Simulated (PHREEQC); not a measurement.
PHREEQC input (Pitzer model, pitzer.dat):

```
SOLUTION 1
  temp 50
  units mol/kgw
  pH 7 charge
  Na 0.91
END
```

Output (species under 1e-12 mol/kgw left out):

```
Initial solution 1.

-----------------------------Solution composition------------------------------

	Elements           Molality       Moles

	Na                9.100e-01   9.100e-01

----------------------------Description of solution----------------------------

                                       pH  =  13.063      Charge balance
                                       pe  =   4.000
    Specific Conductance (µS/cm,  50°C)  = 232111
                        Density (g/cm³)  =   1.02517
                               Volume (L)  =   1.01096
                        Activity of water  =   0.969
                 Ionic strength (mol/kgw)  =   9.100e-01
                       Mass of water (kg)  =   1.000e+00
                 Total alkalinity (eq/kg)  =   9.100e-01
                       Temperature (°C)  =  50.00
                  Electrical balance (eq)  =  -3.569e-11
 Percent error, 100*(Cat-|An|)/(Cat+|An|)  =  -0.00
                               Iterations  =  17
                         Gamma iterations  =   4
                      Osmotic coefficient  =   0.94639
                         Density of water  =   0.98803
                                  Total H  = 1.119224e+02
                                  Total O  = 5.641622e+01

----------------------------Distribution of species----------------------------

                                                    MacInnes  MacInnes
                                MacInnes       Log       Log       Log    mole V
   Species          Molality    Activity  Molality  Activity     Gamma  cm³/mol

   OH-             9.100e-01   6.137e-01    -0.041    -0.212    -0.171     -1.71
   H2O             5.551e+01   9.694e-01     1.744    -0.013     0.000     18.23
Na            9.100e-01
   Na+             9.100e-01   5.966e-01    -0.041    -0.224    -0.183      0.43

------------------------------Saturation indices-------------------------------

  Phase               SI** log IAP   log K(323 K,   1 atm)

  H2O(g)           -0.93     -0.01    0.92  H2O

**For a gas, SI = log10(fugacity). Fugacity = pressure * phi / 1 atm.
  For ideal gases, phi = 1.
```

Precipitation was switched off in this run. Species that the database lacks are ignored. Constants without temperature data keep their 25 °C values here. Rows of some solids may be left out of the saturation table. The pe isn't typed and stays at its default of 4, so the indices of metals, sulfur and redox gases mean little. Solids whose constants lack an enthalpy keep their 25 °C log K in the table.
